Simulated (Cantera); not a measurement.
An adiabatic, constant-pressure homogeneous reactor starts with C2H4 : O2 : N2 = 1 : 2 : 7.52 (molar parts), equivalence ratio 1.5, at 1773 K and 0.720 atm.

Detailed kinetics in Cantera: GRI-Mech 3.0 (53 species, 325 reactions). GRI-Mech 3.0 was tuned for natural gas; its chemistry of ethylene as a main component is partial and can be far from experiment.

Problem. Predict: time of steepest temperature rise; temperature at 1.00 s; equilibrium temperature; x(O2) at 1.00 s; x(H) at 1.00 s; x(CO2) at 1.00 s.

Solution. 
| Item | Result |
|---|---|
| time of steepest temperature rise | 18.1 µs |
| temperature at 1.00 s | 2923 K |
| equilibrium temperature | 2923 K |
| x(O2) at 1.00 s | 0.00532 (gas-phase equilibrium 0.00532) |
| x(H) at 1.00 s | 0.0328 (gas-phase equilibrium 0.0328) |
| x(CO2) at 1.00 s | 0.0332 (gas-phase equilibrium 0.0332) |
